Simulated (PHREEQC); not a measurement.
PHREEQC input (Pitzer model, pitzer.dat):

```
SOLUTION 1
  temp 25
  units mol/kgw
  pH 7 charge
  Cl 6.2
  Mg 3.1
  S(6) 0.27
  K 0.54
END
```

Output (species under 1e-10 mol/kgw left out):

```
Initial solution 1.

-----------------------------Solution composition------------------------------

	Elements           Molality       Moles

	Cl                6.200e+00   6.200e+00
	K                 5.400e-01   5.400e-01
	Mg                3.100e+00   3.100e+00
	S(6)              2.700e-01   2.700e-01

----------------------------Description of solution----------------------------

                                       pH  =   4.565      Charge balance
                                       pe  =   4.000
    Specific Conductance (µS/cm,  25°C)  = 134288
                        Density (g/cm³)  =   1.22392
                               Volume (L)  =   1.09664
                        Activity of water  =   0.698
                 Ionic strength (mol/kgw)  =   1.011e+01
                       Mass of water (kg)  =   1.000e+00
                 Total alkalinity (eq/kg)  =   1.429e-14
                       Temperature (°C)  =  25.00
                  Electrical balance (eq)  =   4.083e-12
 Percent error, 100*(Cat-|An|)/(Cat+|An|)  =   0.00
                               Iterations  =  15
                         Gamma iterations  =   6
                      Osmotic coefficient  =   1.97168
                         Density of water  =   0.99704
                                  Total H  = 1.110124e+02
                                  Total O  = 5.658622e+01

----------------------------Distribution of species----------------------------

                                                    MacInnes  MacInnes
                                MacInnes       Log       Log       Log    mole V
   Species          Molality    Activity  Molality  Activity     Gamma  cm³/mol

   H+              1.483e-06   2.723e-05    -5.829    -4.565     1.264      0.00
   OH-             9.587e-09   2.596e-10    -8.018    -9.586    -1.567      9.88
   H2O             5.551e+01   6.983e-01     1.744    -0.156     0.000     18.07
Cl            6.200e+00
   Cl-             6.200e+00   4.494e+00     0.792     0.653    -0.140     20.60
K             5.400e-01
   K+              5.400e-01   7.262e-01    -0.268    -0.139     0.129     13.90
Mg            3.100e+00
   Mg+2            3.100e+00   9.340e+01     0.491     1.970     1.479    -16.01
   MgOH+           2.698e-06   3.718e-06    -5.569    -5.430     0.139     (0)
S(6)          2.700e-01
   SO4-2           2.700e-01   5.927e-04    -0.569    -3.227    -2.659     29.86
   HSO4-           1.224e-06   1.538e-06    -5.912    -5.813     0.099     42.38

------------------------------Saturation indices-------------------------------

  Phase               SI** log IAP   log K(298 K,   1 atm)

  Arcanite         -1.63     -3.51   -1.88  K2SO4
  Bischofite       -2.25      2.34    4.59  MgCl2:6H2O
  Brucite          -6.32    -17.20  -10.88  Mg(OH)2
  Carnallite       -1.57      2.85    4.42  KMgCl3:6H2O
  Epsomite         -0.50     -2.35   -1.85  MgSO4:7H2O
  H2O(g)           -1.66     -0.16    1.50  H2O
  Hexahydrite      -0.62     -2.19   -1.57  MgSO4:6H2O
  Kainite          -1.02     -1.21   -0.19  KMgClSO4:3H2O
  Kieserite        -1.15     -1.41   -0.27  MgSO4:H2O
  Leonhardite      -0.99     -1.88   -0.89  MgSO4:4H2O
  Leonite          -1.41     -5.39   -3.98  K2Mg(SO4)2:4H2O
  MgCl2_2H2O      -11.59      2.96   14.56  MgCl2:2H2O
  MgCl2_4H2O       -4.33      2.65    6.98  MgCl2:4H2O
  Misenite        -40.29    -51.09  -10.81  K8H6(SO4)7
  Pentahydrite     -0.75     -2.04   -1.28  MgSO4:5H2O
  Schoenite        -1.37     -5.70   -4.33  K2Mg(SO4)2:6H2O
  Sylvite          -0.39      0.51    0.90  KCl

**For a gas, SI = log10(fugacity). Fugacity = pressure * phi / 1 atm.
  For ideal gases, phi = 1.
```

This is a speciation only: nothing precipitates in the calculation. Rows of some solids may be left out of the saturation table. The pe isn't typed and stays at its default of 4, so the indices of metals, sulfur and redox gases mean little.
